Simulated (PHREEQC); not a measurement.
Part of a PHREEQC output (ion-association model, wateq4f.dat) (species under 1e-09 mol/kgw left out):

```
Initial solution 1.

-----------------------------Solution composition------------------------------

	Elements           Molality       Moles

	K                 1.400e-04   1.400e-04
	Na                1.900e-03   1.900e-03
	Ni                3.200e-02   3.200e-02
	P                 1.900e-03   1.900e-03
	S(6)              3.200e-02   3.200e-02
	Si                7.000e-05   7.000e-05

----------------------------Description of solution----------------------------

                                       pH  =   5.815      Charge balance
                                       pe  =   4.000
                        Activity of water  =   0.999
                 Ionic strength (mol/kgw)  =   8.212e-02
                       Mass of water (kg)  =   1.000e+00
                 Total alkalinity (eq/kg)  =   1.400e-04
                       Temperature (°C)  =  25.00
                  Electrical balance (eq)  =  -6.939e-18
 Percent error, 100*(Cat-|An|)/(Cat+|An|)  =  -0.00
                               Iterations  =   9
                                  Total H  = 1.110164e+02
                                  Total O  = 5.564210e+01

----------------------------Distribution of species----------------------------

                                               Log       Log       Log    mole V
   Species          Molality    Activity  Molality  Activity     Gamma  cm³/mol

   H+              1.835e-06   1.530e-06    -5.736    -5.815    -0.079      0.00
   OH-             8.422e-09   6.539e-09    -8.075    -8.184    -0.110     (0)
   H2O             5.551e+01   9.990e-01     1.744    -0.000     0.000     18.07
K             1.400e-04
   K+              1.328e-04   1.034e-04    -3.877    -3.986    -0.109     (0)
   KSO4-           7.191e-06   5.753e-06    -5.143    -5.240    -0.097     (0)
   KHPO4-          1.438e-08   1.150e-08    -7.842    -7.939    -0.097     (0)
Na            1.900e-03
   Na+             1.828e-03   1.452e-03    -2.738    -2.838    -0.100     (0)
   NaSO4-          7.203e-05   5.762e-05    -4.143    -4.239    -0.097     (0)
   NaHPO4-         2.019e-07   1.615e-07    -6.695    -6.792    -0.097     (0)
Ni            3.200e-02
   Ni+2            2.002e-02   7.895e-03    -1.698    -2.103    -0.404     (0)
   NiSO4           1.196e-02   1.219e-02    -1.922    -1.914     0.008     (0)
   Ni(SO4)2-2      1.315e-05   5.185e-06    -4.881    -5.285    -0.404     (0)
   NiOH+           8.984e-07   7.119e-07    -6.047    -6.148    -0.101     (0)
P             1.900e-03
   H2PO4-          1.757e-03   1.406e-03    -2.755    -2.852    -0.097     (0)
   HPO4-2          1.425e-04   5.706e-05    -3.846    -4.244    -0.398     (0)
   H3PO4           3.106e-07   3.165e-07    -6.508    -6.500     0.008     (0)
   NaHPO4-         2.019e-07   1.615e-07    -6.695    -6.792    -0.097     (0)
   KHPO4-          1.438e-08   1.150e-08    -7.842    -7.939    -0.097     (0)
S(6)          3.200e-02
   SO4-2           1.993e-02   7.919e-03    -1.701    -2.101    -0.401     (0)
   NiSO4           1.196e-02   1.219e-02    -1.922    -1.914     0.008     (0)
   NaSO4-          7.203e-05   5.762e-05    -4.143    -4.239    -0.097     (0)
   Ni(SO4)2-2      1.315e-05   5.185e-06    -4.881    -5.285    -0.404     (0)
   KSO4-           7.191e-06   5.753e-06    -5.143    -5.240    -0.097     (0)
   HSO4-           1.492e-06   1.178e-06    -5.826    -5.929    -0.103     (0)
Si            7.000e-05
   H4SiO4          6.999e-05   7.133e-05    -4.155    -4.147     0.008     (0)
   H3SiO4-         8.781e-09   6.876e-09    -8.056    -8.163    -0.106     (0)

------------------------------Saturation indices-------------------------------

  Phase               SI** log IAP   log K(298 K,   1 atm)

  Bunsenite        -2.92      9.53   12.45  NiO
  Chalcedony       -0.59     -4.15   -3.55  SiO2
  Cristobalite     -0.56     -4.15   -3.59  SiO2
  H2(g)           -19.63    -22.78   -3.15  H2
  H2O(g)           -1.51     -0.00    1.51  H2O
  Mirabilite       -6.67     -7.78   -1.11  Na2SO4:10H2O
  Morenosite       -1.85     -4.21   -2.36  NiSO4:7H2O
  Ni(OH)2          -1.27      9.53   10.80  Ni(OH)2
  Ni2SiO4           0.37     14.91   14.54  Ni2SiO4
  Ni3(PO4)2         3.44    -27.86  -31.30  Ni3(PO4)2
  Ni4(OH)6SO4      -7.62     24.38   32.00  Ni4(OH)6SO4
  O2(g)           -43.93    -46.82   -2.89  O2
  Quartz           -0.17     -4.15   -3.98  SiO2
  Retgersite       -2.17     -4.21   -2.04  NiSO4:6H2O
  Silicagel        -1.13     -4.15   -3.02  SiO2
  SiO2(a)          -1.43     -4.15   -2.71  SiO2
  Thenardite       -7.60     -7.78   -0.18  Na2SO4

**For a gas, SI = log10(fugacity). Fugacity = pressure * phi / 1 atm.
  For ideal gases, phi = 1.
```

### Question
What share of the P does its main species hold, and what mean charge does dissolved P carry?

### Answer
H2PO4- holds 92 % of the P; over all its species the charge per P is -1.07.

This is a speciation only: nothing precipitates in the calculation. Saturation is exceeded, for instance for Ni3(PO4)2; the values hold only as long as no solid forms. H3PO4, which wateq4f.dat lacks, is added to it with the constant of phreeqc.dat. The database has no phosphate complexes of Ni. Rows of some solids may be left out of the saturation table. The pe isn't typed and stays at its default of 4, so the indices of metals, sulfur and redox gases mean little.
